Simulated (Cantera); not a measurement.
What does this Cantera script print?

```python
import numpy as np
import cantera as ct

gas = ct.Solution("gri30.yaml")
gas.TPX = 1048, 81000, {'C2H4': 1, 'O2': 2.73, 'N2': 10.3}
reactor = ct.IdealGasReactor(gas, energy="on", clone=False)
net = ct.ReactorNet([reactor])
net.rtol, net.atol = 1e-08, 1e-16
show = ['C2H4', 'O2', 'CH3', 'C2H2', 'H2O', 'CO2']
times = np.geomspace(3e-06, 0.2, 11)

steps = ct.SolutionArray(gas, extra=["t"])
rows = []
print(f"{'t/s':>10s}{'T/K':>9s}{'P/Pa':>11s}" + "".join(f"{s:>11s}" for s in show))
for t in times:
    while net.time < t:
        t_next = net.step()
        steps.append(gas.state, t=t_next)
    rows.append([np.interp(t, steps.t, y) for y in (steps.T, steps.P, *steps(*show).X.T)])
    print(f"{t:10.3e}{rows[-1][0]:9.1f}{rows[-1][1]:11.4g}" + "".join(f"{x:11.3e}" for x in rows[-1][2:]))
rate = np.gradient(steps.T, steps.t)
print("integrator steps:", len(steps.t))
if steps.T.max() > steps.T[0] + 200:
    print(f"time of steepest temperature rise: {steps.t[rate.argmax()]:.4e} s")
gas.TPX = 1048, 81000, {'C2H4': 1, 'O2': 2.73, 'N2': 10.3}
gas.equilibrate("UV")
print(f"equilibrium (UV): T = {gas.T:.1f} K  " + "  ".join(f"{s} {gas[s].X[0]:.3e}" for s in show))
```

Result:

```
       t/s      T/K       P/Pa       C2H4         O2        CH3       C2H2        H2O        CO2
 3.000e-06   1048.0    8.1e+04  7.128e-02  1.946e-01  4.212e-16  1.690e-11  1.224e-16  1.597e-24
 9.110e-06   1048.0    8.1e+04  7.128e-02  1.946e-01  1.962e-15  5.133e-11  1.090e-15  2.208e-23
 2.766e-05   1048.0    8.1e+04  7.128e-02  1.946e-01  8.757e-15  1.559e-10  7.062e-15  3.148e-22
 8.400e-05   1048.0    8.1e+04  7.128e-02  1.946e-01  3.297e-14  4.733e-10  3.209e-14  4.366e-21
 2.551e-04   1048.0    8.1e+04  7.128e-02  1.946e-01  1.070e-13  1.437e-09  1.282e-13  5.552e-20
 7.746e-04   1048.0    8.1e+04  7.128e-02  1.946e-01  3.318e-13  4.365e-09  5.890e-13  7.180e-19
 2.352e-03   1048.0    8.1e+04  7.128e-02  1.946e-01  1.058e-12  1.325e-08  3.648e-12  1.163e-17
 7.143e-03   1048.0    8.1e+04  7.128e-02  1.946e-01  5.226e-12  4.025e-08  3.689e-11  2.946e-16
 2.169e-02   1048.0    8.1e+04  7.128e-02  1.946e-01  2.794e-10  1.224e-07  2.543e-09  3.517e-14
 6.586e-02   2897.5  2.381e+05  5.184e-22  1.575e-02  1.213e-13  6.202e-17  1.033e-01  6.178e-02
 2.000e-01   2897.5  2.381e+05  5.184e-22  1.575e-02  1.213e-13  6.202e-17  1.033e-01  6.178e-02
integrator steps: 1939
time of steepest temperature rise: 4.2282e-02 s
equilibrium (UV): T = 2897.5 K  C2H4 5.632e-22  O2 1.575e-02  CH3 1.586e-13  C2H2 6.517e-17  H2O 1.033e-01  CO2 6.178e-02
```

Model: GRI-Mech 3.0 (53 species, 325 reactions), integrated in Cantera. GRI-Mech 3.0 was tuned for natural gas; its chemistry of ethylene as a main component is partial and can be far from experiment.
